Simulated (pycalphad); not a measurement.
Source of the numbers: pycalphad with the COST 507 light-alloy database (1999); pressure 1 atm. The data set is of 1999 and partly superseded. Diffusion is slow at the low end, where real alloys seldom reach equilibrium.

Molar enthalpy of Zr-70.6Si (at.%) in equilibrium (SER reference):

| T (K) | H (kJ/mol) | phases |
|---|---|---|
| 2800 | 75.08 | liquid |
| 2650 | 70.35 | liquid |
| 2500 | 65.61 | liquid |
| 2350 | 60.87 | liquid |
| 2275 | 58.50 | liquid |
| 2200 | 49.20 | liquid + SIZR |
| 2050 | 33.62 | liquid + SIZR |
| 1900 | 4.39 | SI2ZR + liquid |
| 1750 | -3.45 | SI2ZR + liquid |
| 1600 | -16.16 | SI2ZR + diamond (Si) |
| 1525 | -18.34 | SI2ZR + diamond (Si) |
| 1450 | -20.48 | SI2ZR + diamond (Si) |
| 1300 | -24.69 | SI2ZR + diamond (Si) |
| 1150 | -28.78 | SI2ZR + diamond (Si) |
| 1000 | -32.75 | SI2ZR + diamond (Si) |
| 850 | -36.61 | SI2ZR + diamond (Si) |
| 700 | -40.35 | SI2ZR + diamond (Si) |
| 550 | -43.95 | SI2ZR + diamond (Si) |

Cooling from 2275 K to 1600 K, across the freezing range, releases 74.7 kJ/mol, or 1600 J/g. The slope is 32 J/(mol K) in the liquid and 29 J/(mol K) just below the solidus, where it includes any heat of precipitation. Liquidus 2254 K, solidus 1635 K. Changes were sought between steps of 75 K, so a narrower field can be missed.

Database names, with the compositions (at.%) that they take in these runs: SIZR: Zr 50 Si 50; SI2ZR: Si 67 Zr 33.
